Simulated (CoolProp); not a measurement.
A single-stage vapour-compression cycle with CF3OCH3 (HFE-143m): evaporating at 273.15 K (dew point), condensing at 332.15 K (bubble point), superheat 0 K, subcooling 8 K, compressor efficiency 0.65, no pressure losses. Each further row changes one setting.

Model: reference Helmholtz-energy equation of state, Akasaka 2012, in CoolProp.

| case | cooling COP | pressure ratio | discharge temperature (K) | refrigerating effect (kJ/kg) | volumetric capacity (kJ/m³) |
|---|---|---|---|---|---|
| as stated | 2.26 | 5.44 | 347.9 | 122 | 1520 |
| evaporating temperature 278.15 K | 2.59 | 4.57 | 346.0 | 126 | 1850 |
| condensing temperature 327.15 K | 2.58 | 4.83 | 342.2 | 130 | 1620 |
| subcooling 13 K | 2.40 | 5.44 | 347.9 | 130 | 1620 |
| superheat 10 K | 2.30 | 5.44 | 358.3 | 132 | 1560 |
| compressor efficiency 0.55 | 1.91 | 5.44 | 355.8 | 122 | 1520 |
